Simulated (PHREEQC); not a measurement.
PHREEQC input (ion-association model, wateq4f.dat):

```
SOLUTION 1
  temp 78
  units mol/kgw
  pH 7 charge
  S(6) 0.093068
  Li 0.000136
END
```

Output:

```
Initial solution 1.

-----------------------------Solution composition------------------------------

	Elements           Molality       Moles

	Li                1.360e-04   1.360e-04
	S(6)              9.307e-02   9.307e-02

----------------------------Description of solution----------------------------

                                       pH  =   1.095      Charge balance
                                       pe  =   4.000
                        Activity of water  =   0.997
                 Ionic strength (mol/kgw)  =   1.061e-01
                       Mass of water (kg)  =   1.000e+00
                 Total alkalinity (eq/kg)  =  -1.860e-01
                       Temperature (°C)  =  78.00
                  Electrical balance (eq)  =  -2.099e-10
 Percent error, 100*(Cat-|An|)/(Cat+|An|)  =  -0.00
                               Iterations  =   9
                                  Total H  = 1.111984e+02
                                  Total O  = 5.587849e+01

----------------------------Distribution of species----------------------------

                                               Log       Log       Log    mole V
   Species          Molality    Activity  Molality  Activity     Gamma  cm³/mol

   H+              9.947e-02   8.029e-02    -1.002    -1.095    -0.093      0.00
   OH-             3.777e-12   2.776e-12   -11.423   -11.557    -0.134     (0)
   H2O             5.551e+01   9.967e-01     1.744    -0.001     0.000     18.52
H(0)          5.690e-14
   H2              2.845e-14   2.915e-14   -13.546   -13.535     0.011     (0)
Li            1.360e-04
   Li+             1.347e-04   1.042e-04    -3.871    -3.982    -0.112     (0)
   LiSO4-          1.290e-06   9.794e-07    -5.890    -6.009    -0.119     (0)
O(0)          0.000e+00
   O2              0.000e+00   0.000e+00   -50.800   -50.789     0.011     (0)
S(6)          9.307e-02
   HSO4-           8.653e-02   6.506e-02    -1.063    -1.187    -0.124     (0)
   SO4-2           6.535e-03   2.153e-03    -2.185    -2.667    -0.482     (0)
   LiSO4-          1.290e-06   9.794e-07    -5.890    -6.009    -0.119     (0)

------------------------------Saturation indices-------------------------------

  Phase               SI** log IAP   log K(351 K,   1 atm)

  H2(g)           -10.19    -13.54   -3.34  H2
  H2O(g)           -0.35     -0.00    0.35  H2O
  O2(g)           -47.69    -50.79   -3.10  O2

**For a gas, SI = log10(fugacity). Fugacity = pressure * phi / 1 atm.
  For ideal gases, phi = 1.
```

This is a speciation only: nothing precipitates in the calculation. Species that the database lacks are ignored. At this temperature some constants are extrapolated from 25 °C, and those without enthalpy data are left unchanged. Rows of some solids may be left out of the saturation table. The pe isn't typed and stays at its default of 4, so the indices of metals, sulfur and redox gases mean little. Solids whose constants lack an enthalpy keep their 25 °C log K in the table.
